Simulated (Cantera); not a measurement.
Predominance diagram of Fe at 900 K against the partial pressures of O2 and SO2 (log10, bar). Source: NASA polynomial tables (part measured, part estimated), evaluated in Cantera. Candidates: Fe(α), FeO(s), FeS(s), FeSO4(s), FeS2(s), Fe2O3(s), Fe2(SO4)3(s), Fe3O4(s). Only these pure phases compete in this equilibrium. FeO, FeS: taken at fixed stoichiometry.

**Question.** Which phase is stable at these pairs, and which metal-bearing vapour leads over it? (1, -27); (-9.3, -24.3); (-4.7, -8.1); (-11.6, -24.3); (-15, -13.5); (-7, -10.8); (-13.9, -13.5)

**Answer.** 
```
log p(O2)  log p(SO2)     phase  chief vapour  log p (bar)
---------  ----------  --------  ------------  -----------
1                 -27  Fe2O3(s)           FeO        -26.2
-9.3            -24.3  Fe2O3(s)           FeO        -23.7
-4.7             -8.1  Fe2O3(s)           FeO        -24.8
-11.6           -24.3  Fe2O3(s)           FeO        -23.1
-15             -13.5  Fe3O4(s)            Fe        -22.1
-7              -10.8  Fe2O3(s)           FeO        -24.2
-13.9           -13.5  Fe3O4(s)           FeO        -22.6
```
